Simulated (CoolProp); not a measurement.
A single-stage vapour-compression cycle with the fluid: evaporating at 204.15 K (dew point), condensing at 224.15 K (bubble point), superheat 10 K, subcooling 8 K, compressor efficiency 0.8, no pressure losses. The same conditions are run with several fluids, on thermodynamics alone (safety and materials aside).

Values from CoolProp's reference Helmholtz-energy equation of state of each fluid (R1234yf: Lemmon 2022; C2F6 (R116): Lemmon 2006; R13: Platzer 1990; CH3F (R41): Lemmon 2006; propane: Lemmon 2009; ethylene: Smukala 2000). The equations of Platzer and Polt are older, rougher fits.

| fluid | cooling COP | pressure ratio | discharge temperature (K) | refrigerating effect (kJ/kg) | volumetric capacity (kJ/m³) |
|---|---|---|---|---|---|
| R1234yf | 7.92 | 3.30 | 247.4 | 194 | ___ |
| C2F6 (R116) | 7.88 | 2.39 | 238.5 | 108 | 1420 |
| R13 | 7.72 | 2.31 | 249.8 | 138 | 1600 |
| CH3F (R41) | ___ | ___ | 274.8 | 461 | 1530 |
| propane | 7.82 | 2.86 | 255.4 | 439 | 285 |
| ethylene | 7.37 | ___ | 260.3 | 408 | 3800 |

Question: Some entries are withheld; supply them.

Answer: 
- R1234yf, volumetric capacity (kJ/m³): 149
- CH3F (R41), cooling COP: 7.43
- CH3F (R41), pressure ratio: 2.45
- ethylene, pressure ratio: 2.04
